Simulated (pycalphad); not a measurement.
An equivalent pycalphad script:

```python
from pycalphad import Database, equilibrium, calculate, variables as v
import numpy as np
db = Database('COST507.tdb')
comps = ['AL', 'SI', 'C', 'VA']
phases = ['AL4C3', 'AL4SIC4', 'AL8SIC7', 'CSI', 'DIAMOND_A4', 'FCC_A1', 'GRAPHITE', 'LIQUID']
eq = equilibrium(db, comps, phases, {v.X('SI'): 0.1125, v.X('C'): 0.031, v.T: np.arange(1850, 499, -75), v.P: 101325, v.N: 1}, output=['HM', 'SM'])
```

Computed with pycalphad from the COST 507 light-alloy database (1999), at 1 atm. The database dates from 1999; later assessments differ in places, in temperatures and in the compounds included. Amounts are mole fractions of atoms.

Results at three of the temperatures:

```
T = 1775.00 K, P = 101325 Pa, N = 1 mol of atoms
G = -109149 J/mol, H = 54878 J/mol, S = 92.41 J/(mol K)  (SER reference)
chemical potentials (J/mol): Al -109535, Si -118068, C -66112
phase             fraction      x(Al)      x(Si)       x(C)
LIQUID              0.9327     0.8776     0.1201     0.0023
AL4C3               0.0673     0.5643     0.0071     0.4286
```

```
T = 1325.00 K, P = 101325 Pa, N = 1 mol of atoms
G = -69653 J/mol, H = 40230 J/mol, S = 82.93 J/(mol K)  (SER reference)
chemical potentials (J/mol): Al -69619, Si -70361, C -68021
phase             fraction      x(Al)      x(Si)       x(C)
LIQUID              0.9292     0.8837     0.1163   6.54e-06
AL8SIC7             0.0708     0.5000     0.0625     0.4375
```

```
T = 575.00 K, P = 101325 Pa, N = 1 mol of atoms
G = -19875 J/mol, H = 4633 J/mol, S = 42.62 J/(mol K)  (SER reference)
chemical potentials (J/mol): Al -18844, Si -12999, C -73330
phase             fraction      x(Al)      x(Si)       x(C)
FCC_A1              0.8216     0.9994    0.00059      1e-14
DIAMOND_A4          0.1076   4.26e-10     1.0000      1e-14
AL8SIC7             0.0709     0.5000     0.0625     0.4375
```

Changes of the phase set, refined by bisection:

| T (K) | phases above | phases below |
|---|---|---|
| 1682.8 | AL4C3 + liquid | AL4C3 + AL8SIC7 + liquid |
| 1659.2 | AL4C3 + AL8SIC7 + liquid | AL8SIC7 + liquid |
| 1212.5 | AL8SIC7 + liquid | AL4SIC4 + AL8SIC7 + liquid |
| 1176.8 | AL4SIC4 + AL8SIC7 + liquid | AL4SIC4 + liquid |
| 856.5 | AL4SIC4 + liquid | AL4SIC4 + fcc + liquid |
| 850.1 | AL4SIC4 + fcc + liquid | AL4SIC4 + diamond (Si) + fcc |
| 698 ± 1 | AL4SIC4 + diamond (Si) + fcc | AL8SIC7 + diamond (Si) + fcc |

Database names, with the compositions (at.%) that they take in these runs: AL4C3: Al 56 C 43 Si 1; AL8SIC7: Al 50 C 44 Si 6; AL4SIC4: Al 44 C 44 Si 11. FCC_A1 is fcc; DIAMOND_A4 is diamond (Si).
